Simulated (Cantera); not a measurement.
Cantera with NASA thermochemical tables; ideal gases at 1 bar, condensed phases pure. Values are per mole of reaction as written; species without (g) are pure solids or liquids, kept so even where they would boil at 1 bar.

### Question
Between 723 and 1623 K, where is each reaction favourable under standard conditions?
- BCl3(g) + N2O(g) → NO(g) + BN + 3 Cl(g)
- 7 B + 3 NO2(g) → 2 B2O3(g) + 3 BN

### Answer
- BCl3(g) + N2O(g) → NO(g) + BN + 3 Cl(g): ΔG° is 370 kJ at 723 K and 167 kJ at 1623 K; it stays positive (K < 1). ΔH° is 539 kJ and ΔS° 229 J/K at 1623 K.
- 7 B + 3 NO2(g) → 2 B2O3(g) + 3 BN: ΔG° is -2419 kJ at 723 K and -2276 kJ at 1623 K; it stays negative (K > 1). ΔH° is -2540 kJ and ΔS° -163 J/K at 1623 K.
